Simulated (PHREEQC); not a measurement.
A solution holds 0.02 mol/kgw HF, 0.028 mol/kgw (CH3)4NF, 0.00027 mol/kgw H2SiF6 and 7e-05 mol/kgw H3PO4, at 45 °C and 300 atm. Closed to the air; pH follows from the charge balance.

Computed with PHREEQC (ion-association model, phreeqc.dat).

No solid was allowed to form.

**Question.** What pH does the model give?

**Answer.** pH 3.35.

**Question.** In which forms is F present?

**Answer.** F- 53 %, HF 37 %, HF2- 7.4 %, SiF6-2 3.3 % of the F.

Under pressure, the constants of complexes without a molar volume in the database are unreliable. (CH3)4N+ isn't in the database: it is added as a free cation with an ion size of 4 Å. Constants without temperature data keep their 25 °C values here. SiF6-2 is the database's only silicon fluoride.
